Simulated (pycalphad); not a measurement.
All values are pycalphad results on the COST 507 light-alloy database (1999) (1 atm), not direct measurements. The data set is of 1999 and partly superseded. Amounts are mole fractions of atoms.

Question: Give the equilibrium state of Mg-15.62Cu-10.64Si (wt.%) at 810 K.

Answer: 
```
T = 810.00 K, P = 101325 Pa, N = 1 mol of atoms
G = -41177 J/mol, H = 10594 J/mol, S = 63.91 J/(mol K)  (SER reference)
chemical potentials (J/mol): Mg -34360, Cu -67077, Si -78936
phase             fraction      x(Mg)      x(Cu)      x(Si)
LIQUID              0.5836     0.8682     0.1151     0.0168
MG2SI               0.2814     0.6667       none     0.3333
HCP_A3              0.1349     0.9996    0.00036   4.47e-06
```

Question: Give the equilibrium state of Mg-15.62Cu-10.64Si (wt.%) at 450 K.

Answer: HCP_A3, fraction 0.488, with <0.01 Cu, <0.01 Si wt.%; MG2SI, fraction 0.311, with no Cu, 36.6 Si wt.%; CUMG2, fraction 0.202, with 56.7 Cu, no Si wt.%.

Database names, with the compositions (at.%) that they take in these runs: MG2SI: Mg 67 Si 33; CUMG2: Mg 67 Cu 33. HCP_A3 is hcp. An entry "none" or "no" means that the model of the phase leaves that element out.
